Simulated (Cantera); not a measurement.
Input (Python, Cantera) and output of one run.

```python
import numpy as np
import cantera as ct

gas_names = """
    O2 Br2
""".split()
cond_names = """
    Mg(L) MgBr2(L) MgO(s)
""".split()


def load(file, names, dense=False):
    # The tables refer to 1 bar. Condensed volumes are neglected.
    table = {s.name: s for s in ct.Species.list_from_file(file)}
    out = []
    for n in names:
        d = dict(table[n].input_data)
        d["thermo"] = dict(d["thermo"], **{"reference-pressure": 1e5})
        if dense:
            d["equation-of-state"] = {"model": "constant-volume", "density": "1e6 g/cm^3"}
        out.append(ct.Species.from_dict(d))
    return out


species = {s.name: s for s in load("nasa_gas.yaml", gas_names) + load("nasa_condensed.yaml", cond_names)}
T = 1225
g = {n: (s.thermo.h(T) - T * s.thermo.s(T)) / (ct.gas_constant * T * np.log(10)) for n, s in species.items()}
valid = cond_names  # the entries whose range holds T


def stable(la, lb):
    # potentials (over RT ln 10) of the two non-metals from log10 p(O2) and log10 p(Br2) in bar
    mu = {}
    mu["O"] = (g["O2"] + la) / 2
    mu["Br"] = (g["Br2"] + lb) / 2
    cost = {}
    for n in valid:
        c = species[n].composition
        cost[n] = (g[n] - sum(c.get(e, 0) * m for e, m in mu.items())) / c["Mg"]
    return min(cost, key=cost.get)


results = []
for lb in [0, -1.2, -2.4, -3.6, -4.9, -6.1, -7.3, -8.5, -9.7, -10.9, -12.1, -13.4, -14.6, -15.8, -17]:
    row = [stable(la, lb) for la in [-15, -13.8, -12.7, -11.5, -10.4, -9.2, -8.1, -6.9, -5.8, -4.6, -3.5, -2.3, -1.2, 0]]
    results.append(row)
    print(f"{lb:6.1f}  " + " ".join(f"{valid.index(n):x}" for n in row))
print("key: " + ", ".join(f"{i:x} {n}" for i, n in enumerate(valid)))
```

It prints:

```
   0.0  1 1 1 1 1 1 1 2 2 2 2 2 2 2
  -1.2  1 1 1 1 1 2 2 2 2 2 2 2 2 2
  -2.4  1 1 1 2 2 2 2 2 2 2 2 2 2 2
  -3.6  1 2 2 2 2 2 2 2 2 2 2 2 2 2
  -4.9  2 2 2 2 2 2 2 2 2 2 2 2 2 2
  -6.1  2 2 2 2 2 2 2 2 2 2 2 2 2 2
  -7.3  2 2 2 2 2 2 2 2 2 2 2 2 2 2
  -8.5  2 2 2 2 2 2 2 2 2 2 2 2 2 2
  -9.7  2 2 2 2 2 2 2 2 2 2 2 2 2 2
 -10.9  2 2 2 2 2 2 2 2 2 2 2 2 2 2
 -12.1  2 2 2 2 2 2 2 2 2 2 2 2 2 2
 -13.4  2 2 2 2 2 2 2 2 2 2 2 2 2 2
 -14.6  2 2 2 2 2 2 2 2 2 2 2 2 2 2
 -15.8  2 2 2 2 2 2 2 2 2 2 2 2 2 2
 -17.0  2 2 2 2 2 2 2 2 2 2 2 2 2 2
key: 0 Mg(L), 1 MgBr2(L), 2 MgO(s)
```

Standard-state values (1 bar) from the NASA 1993 polynomials, evaluated with Cantera. Not in the tables: oxide halides.
